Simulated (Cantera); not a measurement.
Input: 1 mol Ti, 0.36 mol NH3, 3 mol H2, equilibrated at 1000 °C and 13.3 mbar.

These are equilibrium values from Cantera (NASA tables, ideal gas, pure condensed phases), not measurements of a reactor. Candidate condensed phases: Ti, TiN; 10 gas species. Mutual solubility and eutectic melting of coexisting phases are not modelled. TiN: taken at fixed stoichiometry. Condensed phases not in the tables: Ti2N, N, O or C dissolved in the metal. Rates play no part.

Base state: H2 1.000 (mole fractions); condensed: Ti(β) + TiN(s).

**Question.** What changes in the equilibrium state with this change: Ti replaced by Si?

**Answer.** 
| species | before | after |
|---|---|---|
| H2 | 1.000 | 1.000 |
| N2 | <1e-9 | 1.80e-5 |
| Ti(β), mol | 0.640 | 0 |
| TiN(s), mol | 0.360 | 0 |
| Si(s), mol | 0 | 0.730 |
| Si3N4(s), mol | 0 | 0.0900 |
Further candidate phases: Si, Si3N4.
